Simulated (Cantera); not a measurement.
What does this Cantera script print?

```python
import numpy as np
import cantera as ct

gas = ct.Solution("gri30.yaml")
gas.TP = 300, 101325
flame = ct.CounterflowDiffusionFlame(gas, width=0.02)
flame.fuel_inlet.X, flame.fuel_inlet.T = {'C2H4': 1, 'N2': 0.69}, 498
flame.oxidizer_inlet.X, flame.oxidizer_inlet.T = {'O2': 0.2, 'N2': 0.8}, 375
flame.set_refine_criteria(ratio=3, slope=0.12, curve=0.24, prune=0.03)
show = ['OH', 'H', 'NO', 'CO', 'C2H2']

rows = []
print(f"{'mdot':>8s}{'a_max':>10s}{'a_mean':>10s}{'Tmax/K':>9s}" + "".join(f"{s:>11s}" for s in show) + "   (peak mole fractions)")
for i, mdot in enumerate([0.25, 0.34, 0.45, 0.6, 0.79, 1.1, 1.4, 1.9, 2.5]):  # kg/m2/s on the oxidiser side
    flame.oxidizer_inlet.mdot, flame.fuel_inlet.mdot = mdot, 0.96 * mdot
    flame.solve(loglevel=0, auto=(i == 0))
    if flame.T.max() < max(498, 375) + 100:
        print(f"{mdot:8.3g}  no burning solution found from the previous one")
        break
    dT = np.abs(np.gradient(flame.T, flame.grid))
    rows.append([flame.strain_rate("max"), flame.strain_rate("mean"), flame.T.max(),
                 *(flame.X[gas.species_index(s)].max() for s in show), max(dT[0], dT[-1]) / dT.max()])
    print(f"{mdot:8.3g}{rows[-1][0]:10.1f}{rows[-1][1]:10.1f}{rows[-1][2]:9.1f}" + "".join(f"{x:11.3e}" for x in rows[-1][3:-1]))
```

Output:

```
    mdot     a_max    a_mean   Tmax/K         OH          H         NO         CO       C2H2   (peak mole fractions)
    0.25     172.6      30.8   2084.8  6.349e-03  3.982e-03  3.180e-04  7.490e-02  6.529e-02
    0.34     227.4      41.9   2068.6  6.343e-03  4.230e-03  3.055e-04  7.438e-02  6.450e-02
    0.45     293.2      55.5   2053.7  6.309e-03  4.456e-03  2.921e-04  7.397e-02  6.374e-02
     0.6     381.1      74.0   2038.3  6.266e-03  4.690e-03  2.765e-04  7.359e-02  6.288e-02
    0.79     490.8      97.5   2025.2  6.230e-03  4.923e-03  2.607e-04  7.343e-02  6.220e-02
     1.1     664.5     135.7   2005.4  6.112e-03  5.175e-03  2.368e-04  7.330e-02  6.096e-02
     1.4     828.2     172.7   1989.8  5.994e-03  5.345e-03  2.172e-04  7.342e-02  5.984e-02
     1.9    1094.2     234.4   1967.6  5.790e-03  5.524e-03  1.895e-04  7.384e-02  5.799e-02
     2.5    1404.5     308.4   1945.2  5.557e-03  5.644e-03  1.626e-04  7.469e-02  5.598e-02
```

Cantera simulation using GRI-Mech 3.0 (53 species, 325 reactions); the numbers are that mechanism's predictions, not measurements. GRI-Mech 3.0 was tuned for natural gas; its chemistry of ethylene as a main component is partial and can be far from experiment. GRI-Mech 3.0 has no aromatics or soot, which form on the fuel side of real flames. The maximum strain rate includes the flame's own expansion and is several times the mean.
